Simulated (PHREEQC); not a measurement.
PHREEQC input (Pitzer model, pitzer.dat):

```
SOLUTION 1
  temp 55
  units mmol/kgw
  pH 7 charge
  Si 0.00074
END
```

Output:

```
Initial solution 1.

-----------------------------Solution composition------------------------------

	Elements           Molality       Moles

	Si                7.400e-07   7.400e-07

----------------------------Description of solution----------------------------

                                       pH  =   6.567      Charge balance
                                       pe  =   4.000
    Specific Conductance (µS/cm,  55°C)  = 0
                        Density (g/cm³)  =   0.98569
                               Volume (L)  =   1.01452
                        Activity of water  =   1.000
                 Ionic strength (mol/kgw)  =   2.712e-07
                       Mass of water (kg)  =   1.000e+00
                 Total alkalinity (eq/kg)  =  -2.647e-22
                       Temperature (°C)  =  55.00
                  Electrical balance (eq)  =   2.647e-22
 Percent error, 100*(Cat-|An|)/(Cat+|An|)  =   0.00
                               Iterations  =   6
                         Gamma iterations  =   2
                      Osmotic coefficient  =   0.99991
                         Density of water  =   0.98569
                                  Total H  = 1.110124e+02
                                  Total O  = 5.550622e+01

----------------------------Distribution of species----------------------------

                                                    MacInnes  MacInnes
                                MacInnes       Log       Log       Log    mole V
   Species          Molality    Activity  Molality  Activity     Gamma  cm³/mol

   H+              2.712e-07   2.710e-07    -6.567    -6.567    -0.000      0.00
   OH-             2.702e-07   2.701e-07    -6.568    -6.569    -0.000     -3.90
   H2O             5.551e+01   1.000e+00     1.744    -0.000     0.000     18.28
Si            7.400e-07
   H4SiO4          7.390e-07   7.390e-07    -6.131    -6.131     0.000     50.28
   H3SiO4-         9.575e-10   9.569e-10    -9.019    -9.019    -0.000     28.00
   H2SiO4-2        1.237e-15   1.233e-15   -14.908   -14.909    -0.001     (0)

------------------------------Saturation indices-------------------------------

  Phase               SI** log IAP   log K(328 K,   1 atm)

  Chalcedony       -2.90     -6.13   -3.23  SiO2
  H2O(g)           -0.81     -0.00    0.81  H2O
  Quartz           -2.55     -6.13   -3.58  SiO2
  SiO2(a)          -3.70     -6.13   -2.43  SiO2

**For a gas, SI = log10(fugacity). Fugacity = pressure * phi / 1 atm.
  For ideal gases, phi = 1.
```

Precipitation was switched off in this run. Species that the database lacks are ignored. Away from 25 °C the constants follow the database's enthalpies or fits; those with neither stay at their 25 °C values. Rows of some solids may be left out of the saturation table. The pe isn't typed and stays at its default of 4, so the indices of metals, sulfur and redox gases mean little. Solids whose constants lack an enthalpy keep their 25 °C log K in the table.
